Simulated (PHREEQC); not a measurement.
Dissolve 0.053 mol HCl, 0.11 mol Al2(SO4)3 and 0.0039 mol MgSO4 per kg of water at 25 °C. It is in equilibrium with CO2 at log p = -2 (atm). Otherwise closed; pH follows from the charge balance.

All values are PHREEQC results (ion-association model, wateq4f.dat), not measurements.

### Question
Give the saturation index SI = log(IAP/K) of Boehmite (AlOOH), Gibbsite (Al(OH)3), Epsomite (MgSO4:7H2O), before anything precipitates. Which could form?

### Answer
Boehmite -5.91; Gibbsite -5.44; Epsomite -2.97. All of them are undersaturated. (pH 1.76.)

A positive SI says that a solid can form, not how fast.
